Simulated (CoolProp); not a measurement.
A single-stage vapour-compression cycle with the fluid: evaporating at 244.15 K (dew point), condensing at 289.15 K (bubble point), superheat 0 K, subcooling 5 K, compressor efficiency 0.9, no pressure losses. The same conditions are run with several fluids, on thermodynamics alone (safety and materials aside).

Model: reference Helmholtz-energy equation of state of each fluid (R1233zd(E): Akasaka 2022; R1123: Akasaka 2020; R124: de Vries 1995; trans-2-butene: Lemmon 2005; R227EA: Lemmon 2016; R21: Platzer 1990), in CoolProp. The equations of Platzer and Polt are older, rougher fits.

```csv
fluid,cooling COP,pressure ratio,discharge temperature (K),refrigerating effect (kJ/kg),volumetric capacity (kJ/m³)
R1233zd(E),4.33,8.24,300.8,171,126
R1123,3.90,4.05,306.1,143,2660
R124,4.20,6.13,295.2,131,422
trans-2-butene,4.33,6.33,302.1,344,266
R227EA,3.95,6.03,289.1,93.2,457
R21,4.36,7.44,333.0,218,200
```

The compression ends wet for: R227EA.
